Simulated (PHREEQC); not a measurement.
A made-up water analysis in mg/L, 20 °C, pH 4.2, pe 11.2:

```
constituent  mg/L
-----------  ----
Na             54
K            41.5
Ca           60.3
Mg            102
Cl            101
S(6) as SO4   588
Ba           2.75
Cu(2)        2.69
```

Na is adjusted to close the charge balance.
Valence states are taken as typed.

Model: ion-association model, phreeqc.dat, run in PHREEQC.

The ionic strength comes out as 0.0214 mol/kgw. What activity coefficients do H+, SO4-2, Mg+2, Na+, Cl- get?

H+ 0.89, SO4-2 0.58, Mg+2 0.59, Na+ 0.87, Cl- 0.86.

Precipitation was switched off in this run. Examples of supersaturated solids here: Barite. Others may be too.
